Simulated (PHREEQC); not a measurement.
PHREEQC input (ion-association model, wateq4f.dat):

```
SOLUTION 1
  temp 25
  units mg/kgw
  pH 3.08
  pe 9.2
  Na 318
  K 25.9
  Ca 602
  Mg 80.8
  Cl 169
  S(6) 2300 as SO4
  Pb 4.19
  N(5) 1.23 as NO3
  Mn(2) 25.3
  Li 0.114
  Ba 2.75
END
```

Output (species under 1e-12 mol/kgw left out):

```
Initial solution 1.

-----------------------------Solution composition------------------------------

	Elements           Molality       Moles

	Ba                2.002e-05   2.002e-05
	Ca                1.502e-02   1.502e-02
	Cl                4.767e-03   4.767e-03
	K                 6.624e-04   6.624e-04
	Li                1.643e-05   1.643e-05
	Mg                3.323e-03   3.323e-03
	Mn(2)             4.605e-04   4.605e-04
	N(5)              1.984e-05   1.984e-05
	Na                1.383e-02   1.383e-02
	Pb                2.022e-05   2.022e-05
	S(6)              2.394e-02   2.394e-02

----------------------------Description of solution----------------------------

                                       pH  =   3.080
                                       pe  =   9.200
                        Activity of water  =   0.999
                 Ionic strength (mol/kgw)  =   6.543e-02
                       Mass of water (kg)  =   1.000e+00
                 Total alkalinity (eq/kg)  =  -1.694e-03
                       Temperature (°C)  =  25.00
                  Electrical balance (eq)  =   1.222e-03
 Percent error, 100*(Cat-|An|)/(Cat+|An|)  =   1.61
                               Iterations  =   7
                                  Total H  = 1.110141e+02
                                  Total O  = 5.560205e+01

----------------------------Distribution of species----------------------------

                                               Log       Log       Log    mole V
   Species          Molality    Activity  Molality  Activity     Gamma  cm³/mol

   H+              9.869e-04   8.318e-04    -3.006    -3.080    -0.074      0.00
   OH-             1.517e-11   1.202e-11   -10.819   -10.920    -0.101     (0)
   H2O             5.551e+01   9.991e-01     1.744    -0.000     0.000     18.07
Ba            2.002e-05
   BaSO4           1.175e-05   1.192e-05    -4.930    -4.924     0.007     (0)
   Ba+2            8.277e-06   3.551e-06    -5.082    -5.450    -0.367     (0)
Ca            1.502e-02
   Ca+2            9.490e-03   4.174e-03    -2.023    -2.379    -0.357     (0)
   CaSO4           5.497e-03   5.580e-03    -2.260    -2.253     0.007     (0)
   CaHSO4+         3.375e-05   2.719e-05    -4.472    -4.566    -0.094     (0)
   CaOH+           1.016e-12   8.321e-13   -11.993   -12.080    -0.087     (0)
Cl            4.767e-03
   Cl-             4.764e-03   3.785e-03    -2.322    -2.422    -0.100     (0)
   MnCl+           2.569e-06   2.079e-06    -5.590    -5.682    -0.092     (0)
   PbCl+           5.742e-07   4.626e-07    -6.241    -6.335    -0.094     (0)
   MnCl2           3.384e-09   3.436e-09    -8.471    -8.464     0.007     (0)
   PbCl2           2.734e-09   2.775e-09    -8.563    -8.557     0.007     (0)
   PbCl3-          1.036e-11   8.345e-12   -10.985   -11.079    -0.094     (0)
   MnCl3-          4.426e-12   3.582e-12   -11.354   -11.446    -0.092     (0)
K             6.624e-04
   K+              6.332e-04   5.032e-04    -3.198    -3.298    -0.100     (0)
   KSO4-           2.913e-05   2.369e-05    -4.536    -4.625    -0.090     (0)
Li            1.643e-05
   Li+             1.596e-05   1.307e-05    -4.797    -4.884    -0.087     (0)
   LiSO4-          4.722e-07   3.822e-07    -6.326    -6.418    -0.092     (0)
Mg            3.323e-03
   Mg+2            1.954e-03   8.853e-04    -2.709    -3.053    -0.344     (0)
   MgSO4           1.370e-03   1.390e-03    -2.863    -2.857     0.007     (0)
   MgOH+           4.689e-12   3.861e-12   -11.329   -11.413    -0.084     (0)
Mn(2)         4.605e-04
   Mn+2            2.997e-04   1.348e-04    -3.523    -3.870    -0.347     (0)
   MnSO4           1.582e-04   1.606e-04    -3.801    -3.794     0.007     (0)
   MnCl+           2.569e-06   2.079e-06    -5.590    -5.682    -0.092     (0)
   MnCl2           3.384e-09   3.436e-09    -8.471    -8.464     0.007     (0)
   MnOH+           5.143e-12   4.163e-12   -11.289   -11.381    -0.092     (0)
   MnCl3-          4.426e-12   3.582e-12   -11.354   -11.446    -0.092     (0)
N(5)          1.984e-05
   NO3-            1.984e-05   1.560e-05    -4.703    -4.807    -0.104     (0)
   PbNO3+          8.794e-10   7.085e-10    -9.056    -9.150    -0.094     (0)
Na            1.383e-02
   Na+             1.339e-02   1.081e-02    -1.873    -1.966    -0.093     (0)
   NaSO4-          4.464e-04   3.631e-04    -3.350    -3.440    -0.090     (0)
Pb            2.022e-05
   PbSO4           1.139e-05   1.156e-05    -4.943    -4.937     0.007     (0)
   Pb+2            7.288e-06   3.070e-06    -5.137    -5.513    -0.376     (0)
   Pb(SO4)2-2      9.654e-07   4.066e-07    -6.015    -6.391    -0.376     (0)
   PbCl+           5.742e-07   4.626e-07    -6.241    -6.335    -0.094     (0)
   PbCl2           2.734e-09   2.775e-09    -8.563    -8.557     0.007     (0)
   PbNO3+          8.794e-10   7.085e-10    -9.056    -9.150    -0.094     (0)
   PbOH+           8.924e-11   7.189e-11   -10.049   -10.143    -0.094     (0)
   PbCl3-          1.036e-11   8.345e-12   -10.985   -11.079    -0.094     (0)
S(6)          2.394e-02
   SO4-2           1.571e-02   6.700e-03    -1.804    -2.174    -0.370     (0)
   CaSO4           5.497e-03   5.580e-03    -2.260    -2.253     0.007     (0)
   MgSO4           1.370e-03   1.390e-03    -2.863    -2.857     0.007     (0)
   HSO4-           6.738e-04   5.418e-04    -3.171    -3.266    -0.095     (0)
   NaSO4-          4.464e-04   3.631e-04    -3.350    -3.440    -0.090     (0)
   MnSO4           1.582e-04   1.606e-04    -3.801    -3.794     0.007     (0)
   CaHSO4+         3.375e-05   2.719e-05    -4.472    -4.566    -0.094     (0)
   KSO4-           2.913e-05   2.369e-05    -4.536    -4.625    -0.090     (0)
   BaSO4           1.175e-05   1.192e-05    -4.930    -4.924     0.007     (0)
   PbSO4           1.139e-05   1.156e-05    -4.943    -4.937     0.007     (0)
   Pb(SO4)2-2      9.654e-07   4.066e-07    -6.015    -6.391    -0.376     (0)
   LiSO4-          4.722e-07   3.822e-07    -6.326    -6.418    -0.092     (0)

------------------------------Saturation indices-------------------------------

  Phase               SI** log IAP   log K(298 K,   1 atm)

  Anglesite         0.10     -7.69   -7.79  PbSO4
  Barite            2.35     -7.62   -9.97  BaSO4
  Birnessite      -16.75     26.85   43.60  MnO2
  Brucite         -13.73      3.11   16.84  Mg(OH)2
  Cotunnite        -5.59    -10.36   -4.77  PbCl2
  Epsomite         -3.09     -5.23   -2.14  MgSO4:7H2O
  Gypsum            0.03     -4.55   -4.58  CaSO4:2H2O
  H2(g)           -24.56    -27.71   -3.15  H2
  H2O(g)           -1.51     -0.00    1.51  H2O
  Halite           -5.97     -4.39    1.58  NaCl
  Hausmannite     -29.60     31.43   61.03  Mn3O4
  Larnakite        -6.76     -7.04   -0.28  PbO:PbSO4
  Litharge        -12.07      0.65   12.72  PbO
  Manganite       -10.77     14.57   25.34  MnOOH
  Massicot        -12.26      0.65   12.91  PbO
  Minium          -47.19     26.50   73.69  Pb3O4
  Mirabilite       -5.00     -6.11   -1.11  Na2SO4:10H2O
  MnCl2:4H2O      -11.43     -8.72    2.71  MnCl2:4H2O
  MnSO4            -8.71     -6.04    2.67  MnSO4
  Nsutite         -15.72     26.85   42.56  MnO2
  O2(g)           -34.07    -36.96   -2.89  O2
  Pb(OH)2          -7.50      0.65    8.15  Pb(OH)2
  Pb2O(OH)2       -24.91      1.29   26.20  PbO:Pb(OH)2
  Pb2O3           -35.19     25.85   61.04  Pb2O3
  Pb3O2SO4        -16.79     -6.39   10.40  PbSO4:2PbO
  Pb4(OH)6SO4     -26.85     -5.75   21.10  Pb4(OH)6SO4
  Pb4O3SO4        -27.85     -5.75   22.10  PbSO4:3PbO
  PbMetal         -28.18    -23.91    4.27  Pb
  PbO:0.3H2O      -12.33      0.65   12.98  PbO:0.33H2O
  Plattnerite     -24.09     25.21   49.30  PbO2
  Portlandite     -19.02      3.78   22.80  Ca(OH)2
  Pyrochroite     -12.91      2.29   15.20  Mn(OH)2
  Pyrolusite      -14.53     26.85   41.38  MnO2
  Thenardite       -5.93     -6.11   -0.18  Na2SO4

**For a gas, SI = log10(fugacity). Fugacity = pressure * phi / 1 atm.
  For ideal gases, phi = 1.
```

Precipitation was switched off in this run. The solution is supersaturated, for example in Barite, Anglesite, so a real one may precipitate; this is no full list. Rows of some solids may be left out of the saturation table.
